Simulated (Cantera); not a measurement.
Source: NASA polynomial tables (part measured, part estimated), evaluated in Cantera. Values are per mole of reaction as written; species without (g) are pure solids or liquids, kept so even where they would boil at 1 bar. VN: taken at fixed stoichiometry.

NH3(g) + V = 3 H(g) + VN

```
T (K)  ΔH° (kJ)  ΔS° (J/K)  ΔG° (kJ)  log10 K
-----  --------  ---------  --------  -------
575       493.8      186.0     386.9   -35.14
775       501.1      196.9     348.5   -23.49
975       507.6      204.3     308.3   -16.52
1175          ?          ?         ?        ?
1375          ?          ?         ?        ?
1575          ?          ?         ?        ?
1775      526.0      218.6     138.1    -4.06
1975      529.1      220.2      94.2    -2.49
```

### Question
Some entries are withheld; supply them.

### Answer

- 1175, ΔH° (kJ): 513.2
- 1175, ΔS° (J/K): 209.6
- 1175, ΔG° (kJ): 266.9
- 1175, log10 K: -11.87
- 1375, ΔH° (kJ): 518.1
- 1375, ΔS° (J/K): 213.5
- 1375, ΔG° (kJ): 224.6
- 1375, log10 K: -8.53
- 1575, ΔH° (kJ): 522.4
- 1575, ΔS° (J/K): 216.4
- 1575, ΔG° (kJ): 181.6
- 1575, log10 K: -6.02
